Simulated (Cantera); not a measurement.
Input: 1 mol SiC, a varied amount of O₂, 100 mol N₂, held at 7.50 Torr.

Method: chemical equilibrium by Gibbs-energy minimisation in Cantera with the NASA 1993 tables (ideal gas, pure condensed phases). Candidate condensed phases: C, Si, SiC, SiO₂, Si₂N₂O, Si₃N₄; 34 gas species. N₂ is the only nitrogen source here; it is nearly inert below about 1500 K, so the nitride shown seldom forms there in practice. Mutual solubility and eutectic melting of coexisting phases are not modelled. The tables hold silica as quartz up to 1696 K and as liquid above; real silica turns to tridymite and cristobalite and melts near 1996 K. The numbers say what is thermodynamically allowed, not how fast it happens.

Stable condensed phases, one row left out:

```
T in K \ n(O₂) in mol
         0.21 0.45 0.69 0.93  1.2  1.4  1.6  1.9  2.1  2.4  2.6
   1823     A    A    A    A    B    B    B    B    B    B    B
   1748     A    A    A    A    B    B    B    B    B    B    B
   1673     C    C    C    D    B    B    B    B    B    B    B
   1598     C    C    C    D    B    B    B    B    B    B    B
   1523     C    C    C    E    E    E    B    B    B    B    B
   1448     C    F    G    E    E    E    B    B    B    B    B
   1373     F    G    G    E    E    E    B    B    B    B    B
   1223     H    G    G    E    E    E    B    B    B    B    B
```

A: SiC; B: SiO₂; C: SiC + Si₂N₂O; D: Si₂N₂O; E: SiO₂ + Si₂N₂O; F: C + SiC + Si₂N₂O; G: C + Si₂N₂O; H: C + Si₂N₂O + Si₃N₄.

Problem. Give the row for 1298 K.

Solution. 0.21: C + Si₂N₂O + Si₃N₄; 0.45: C + Si₂N₂O; 0.69: C + Si₂N₂O; 0.93: SiO₂ + Si₂N₂O; 1.2: SiO₂ + Si₂N₂O; 1.4: SiO₂ + Si₂N₂O; 1.6: SiO₂; 1.9: SiO₂; 2.1: SiO₂; 2.4: SiO₂; 2.6: SiO₂.
